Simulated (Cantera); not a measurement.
Charge: 1 mol C2H2, 0.35 mol O2, 0.27 mol N2, held at 1.00 bar.

Equilibrium computed with Cantera from the NASA thermochemical tables; the gas is ideal and each condensed phase is pure. Candidate condensed phases: C, C6H6, C7H8, C8H18, H2O; 136 gas species. Kinetics and transport are ignored.

x: gas mole fraction; n: condensed amount in mol.

```
T (K)   x H2        x CO       x H2O   x N2       x CO2       x CH4       x NH3  n C(graphite)
-----  -----  ----------  ----------  -----  ----------  ----------  ----------  -------------
798    0.284      0.0344       0.241  0.203       0.125       0.112    0.000208           1.64
848    0.354      0.0715       0.187  0.190       0.117      0.0805    0.000174           1.62
898    0.411       0.129       0.133  0.176      0.0972      0.0540    0.000136           1.57
948    0.449  (withheld)  (withheld)  0.163  (withheld)  (withheld)  (withheld)           1.50
998    0.471       0.263      0.0506  0.153      0.0409      0.0216     7.45e-5           1.42
1048   0.484       0.308  (withheld)  0.146  (withheld)  (withheld)  (withheld)           1.37
1098   0.492       0.332      0.0150  0.142      0.0101     0.00885     4.17e-5           1.33
```

**Question.** Complete the blanks.

**Answer.** 
- 1048, x H2O: 0.0278
- 1048, x CO2: 0.0210
- 1048, x CH4: 0.0137
- 1048, x NH3: 5.52e-5
- 948, x CO: 0.199
- 948, x H2O: 0.0862
- 948, x CO2: 0.0690
- 948, x CH4: 0.0345
- 948, x NH3: 0.000101
